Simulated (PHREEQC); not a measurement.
Part of a PHREEQC output (ion-association model, phreeqc.dat) (species under 1e-09 mol/kgw left out):

```
Initial solution 1.

-----------------------------Solution composition------------------------------

	Elements           Molality       Moles

	B                 1.300e-02   1.300e-02
	F                 5.080e-01   5.080e-01
	N(-3)             2.120e-01   2.120e-01
	Si                1.600e-02   1.600e-02

----------------------------Description of solution----------------------------

                                       pH  =   2.914      Charge balance
                                       pe  =   4.000
    Specific Conductance (µS/cm,  25°C)  = 17447
                        Density (g/cm³)  =   1.00381
                               Volume (L)  =   1.01041
                        Activity of water  =   0.991
                 Ionic strength (mol/kgw)  =   2.295e-01
                       Mass of water (kg)  =   1.000e+00
                 Total alkalinity (eq/kg)  =  -2.960e-01
                       Temperature (°C)  =  25.00
                  Electrical balance (eq)  =  -2.637e-16
 Percent error, 100*(Cat-|An|)/(Cat+|An|)  =  -0.00
                               Iterations  =  13
                                  Total H  = 1.120535e+02
                                  Total O  = 5.550625e+01

----------------------------Distribution of species----------------------------

                                               Log       Log       Log    mole V
   Species          Molality    Activity  Molality  Activity     Gamma  cm³/mol

   H+              1.538e-03   1.218e-03    -2.813    -2.914    -0.101      0.00
   H2O             5.551e+01   9.907e-01     1.744    -0.004     0.000     18.07
B             1.300e-02
   BF4-            1.297e-02   9.610e-03    -1.887    -2.017    -0.130     (0)
   BF3OH-          3.335e-05   2.472e-05    -4.477    -4.607    -0.130     (0)
   BF2(OH)2-       3.186e-07   2.362e-07    -6.497    -6.627    -0.130     (0)
F             5.080e-01
   HF              1.345e-01   1.418e-01    -0.871    -0.848     0.023     12.50
   F-              1.116e-01   7.761e-02    -0.953    -1.110    -0.158     -0.89
   HF2-            5.698e-02   4.223e-02    -1.244    -1.374    -0.130     22.48
   SiF6-2          1.600e-02   4.541e-03    -1.796    -2.343    -0.547     44.26
   BF4-            1.297e-02   9.610e-03    -1.887    -2.017    -0.130     (0)
   BF3OH-          3.335e-05   2.472e-05    -4.477    -4.607    -0.130     (0)
   BF2(OH)2-       3.186e-07   2.362e-07    -6.497    -6.627    -0.130     (0)
N(-3)         2.120e-01
   NH4+            2.120e-01   1.416e-01    -0.674    -0.849    -0.175     18.27
   NH3             6.281e-08   6.622e-08    -7.202    -7.179     0.023     24.42
Si            1.600e-02
   SiF6-2          1.600e-02   4.541e-03    -1.796    -2.343    -0.547     44.26

------------------------------Saturation indices-------------------------------

  Phase               SI** log IAP   log K(298 K,   1 atm)

  Chalcedony      -10.66    -14.21   -3.55  SiO2
  H2(g)           -13.88    -16.98   -3.10  H2
  H2O(g)           -1.51     -0.00    1.50  H2O
  NH3(g)           -8.98     -7.18    1.80  NH3
  O2(g)           -55.54    -58.43   -2.89  O2
  Quartz          -10.23    -14.21   -3.98  SiO2
  SiO2(a)         -11.50    -14.21   -2.71  SiO2

**For a gas, SI = log10(fugacity). Fugacity = pressure * phi / 1 atm.
  For ideal gases, phi = 1.
```

### Question
What share of the F does its main species hold, and what mean charge does dissolved F carry?

### Answer
HF holds 26 % of the F; over all its species the charge per F is -0.42.

This is a speciation only: nothing precipitates in the calculation. SiF6-2 is the database's only silicon fluoride. Real BF4- forms and hydrolyses slowly; the run takes it at equilibrium. Rows of some solids may be left out of the saturation table. The pe isn't typed and stays at its default of 4, so the indices of metals, sulfur and redox gases mean little. The printed conductance leaves out ions that have no diffusion coefficient in the database.
